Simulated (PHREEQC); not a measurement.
PHREEQC input (ion-association model, phreeqc.dat):

```
SOLUTION 1
  temp 20
  units mol/kgw
  pH 7 charge
  C(4) 0.0076
  Li 0.0152
  N(5) 0.12044
  Pb 0.00022
END
```

Output (species under 1e-08 mol/kgw left out):

```
Initial solution 1.

-----------------------------Solution composition------------------------------

	Elements           Molality       Moles

	C(4)              7.600e-03   7.600e-03
	Li                1.520e-02   1.520e-02
	N(5)              1.204e-01   1.204e-01
	Pb                2.200e-04   2.200e-04

----------------------------Description of solution----------------------------

                                       pH  =   1.066      Charge balance
                                       pe  =   4.000
    Specific Conductance (µS/cm,  20°C)  = 33544
                        Density (g/cm³)  =   1.00248
                               Volume (L)  =   1.00557
                        Activity of water  =   0.996
                 Ionic strength (mol/kgw)  =   1.205e-01
                       Mass of water (kg)  =   1.000e+00
                 Total alkalinity (eq/kg)  =  -1.048e-01
                       Total CO2 (mol/kg)  =   7.600e-03
                       Temperature (°C)  =  20.00
                  Electrical balance (eq)  =  -3.992e-17
 Percent error, 100*(Cat-|An|)/(Cat+|An|)  =  -0.00
                               Iterations  =  16
                                  Total H  = 1.111172e+02
                                  Total O  = 5.588274e+01

----------------------------Distribution of species----------------------------

                                               Log       Log       Log    mole V
   Species          Molality    Activity  Molality  Activity     Gamma  cm³/mol

   H+              1.048e-01   8.582e-02    -0.980    -1.066    -0.087      0.00
   H2O             5.551e+01   9.958e-01     1.744    -0.002     0.000     18.05
C(4)          7.600e-03
   CO2             7.598e-03   7.812e-03    -2.119    -2.107     0.012     34.19
   (CO2)2          9.193e-07   9.451e-07    -6.037    -6.025     0.012     68.37
   HCO3-           4.833e-08   3.762e-08    -7.316    -7.425    -0.109     24.85
Li            1.520e-02
   Li+             1.520e-02   1.195e-02    -1.818    -1.923    -0.104     -0.99
N(5)          1.204e-01
   NO3-            1.204e-01   8.904e-02    -0.920    -1.050    -0.131     29.28
   PbNO3+          8.313e-05   6.423e-05    -4.080    -4.192    -0.112     (0)
Pb            2.200e-04
   Pb+2            1.369e-04   4.877e-05    -3.864    -4.312    -0.448    -14.77
   PbNO3+          8.313e-05   6.423e-05    -4.080    -4.192    -0.112     (0)

------------------------------Saturation indices-------------------------------

  Phase               SI** log IAP   log K(293 K,   1 atm)

  Cerussite        -7.85    -21.05  -13.19  PbCO3
  CO2(g)           -0.70     -2.11   -1.41  CO2
  H2(g)           -10.17    -13.26   -3.09  H2
  H2O(g)           -1.64     -0.00    1.63  H2O
  O2(g)           -64.65    -67.50   -2.85  O2
  Pb(OH)2         -10.51     -2.18    8.32  Pb(OH)2

**For a gas, SI = log10(fugacity). Fugacity = pressure * phi / 1 atm.
  For ideal gases, phi = 1.
```

This is a speciation only: nothing precipitates in the calculation. Rows of some solids may be left out of the saturation table. The pe isn't typed and stays at its default of 4, so the indices of metals, sulfur and redox gases mean little.
